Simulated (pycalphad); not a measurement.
All values are pycalphad results on the COST 507 light-alloy database (1999) (1 atm), not direct measurements. The data set is of 1999 and partly superseded. Phase fractions are per mole of atoms.

Task: Give the equilibrium state of N-45.25B (at.%) at 1327 °C.

Result: 
```
T = 1600.00 K, P = 101325 Pa, N = 1 mol of atoms
G = -159043 J/mol, H = -88186 J/mol, S = 44.29 J/(mol K)  (SER reference)
chemical potentials (J/mol): N -174267, B -140624
phase             fraction       x(N)       x(B)
BN_HP4              0.9050     0.5000     0.5000
GAS                 0.0950     1.0000    1.5e-14
```

Task: Give the equilibrium state of N-45.25B (at.%) at 2727 °C.

Result: 
```
T = 3000.00 K, P = 101325 Pa, N = 1 mol of atoms
G = -249169 J/mol, H = 81465 J/mol, S = 110.21 J/(mol K)  (SER reference)
chemical potentials (J/mol): N -353844, B -122519
phase             fraction       x(N)       x(B)
GAS                 0.5482     0.9985     0.0015
LIQUID              0.4518   0.000121     0.9999
```

Database names, with the compositions (at.%) that they take in these runs: BN_HP4: N 50 B 50.
